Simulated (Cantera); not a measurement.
**Premixed flame**

A freely propagating, adiabatic, planar premixed flame of 7.41 % C₂H₆, 18.5 % O₂, 69.6 % N₂, 4.44 % H₂O, unburnt at 475 K and 165 Torr; mixture-averaged transport, grid criteria slope 0.08 and curve 0.16, no radiation.

Detailed kinetics in Cantera: GRI-Mech 3.0 (53 species, 325 reactions). Burning velocities carry a grid error of a few per cent, more on coarse grids.

| z (mm) | T (K) | u (m/s) | x C₂H₆ | x O₂ | x CH₂CO | x H₂O₂ | x CH₂O | x CH₄ |
|---|---|---|---|---|---|---|---|---|
| -4.89 | 475 | 0.744 | 0.0739 | 0.185 | <1e-8 | 5.30e-8 | 1.56e-7 | 1.43e-6 |
| -3.26 | 478 | 0.752 | 0.0735 | 0.183 | 1.60e-7 | 7.48e-7 | 3.15e-6 | 1.76e-5 |
| -2.45 | 490 | 0.775 | 0.0728 | 0.181 | 1.35e-6 | 3.76e-6 | 2.16e-5 | 8.31e-5 |
| -1.63 | 573 | 0.922 | 0.0699 | 0.173 | 2.17e-5 | 2.22e-5 | 0.000242 | 0.000539 |
| -0.816 | 1012 | 1.69 | 0.0468 | 0.129 | 0.000356 | 4.85e-5 | 0.00191 | 0.00317 |
| -0.408 | 1396 | 2.41 | 0.0187 | 0.0859 | 0.000895 | 1.89e-5 | 0.00191 | 0.00526 |
| 0 | 1731 | 3.05 | 0.00124 | 0.0410 | 0.000718 | 1.15e-6 | 0.000651 | 0.00359 |
| 0.408 | 1897 | 3.36 | 8.01e-6 | 0.0153 | 0.000130 | 1.44e-7 | 0.000143 | 0.000782 |
| 0.816 | 1950 | 3.45 | 4.01e-8 | 0.00550 | 1.48e-5 | 3.62e-8 | 2.78e-5 | 0.000110 |
| 1.63 | 1973 | 3.47 | <1e-8 | 0.00128 | 4.72e-7 | 2.24e-8 | 1.01e-6 | 2.65e-6 |
| 3.26 | 1983 | 3.48 | <1e-8 | 0.000716 | <1e-8 | 1.93e-8 | <1e-8 | 1.22e-8 |
| 6.52 | 1994 | 3.50 | <1e-8 | 0.000590 | <1e-8 | 1.67e-8 | <1e-8 | <1e-8 |
| 13.0 | 2010 | 3.52 | <1e-8 | 0.000442 | <1e-8 | 1.33e-8 | <1e-8 | <1e-8 |
x: mole fraction of selected species; z is measured from the peak of heat release.

| Property | Value |
|---|---|
| laminar burning velocity | 74.1 cm/s |
| thermal thickness | 1.63 mm |
| peak x(CH₂CO) | 0.000999 |
| peak x(H₂O₂) | 4.97e-5 |
| peak x(CH₂O) | 0.00219 |
| peak x(CH₄) | 0.00537 |
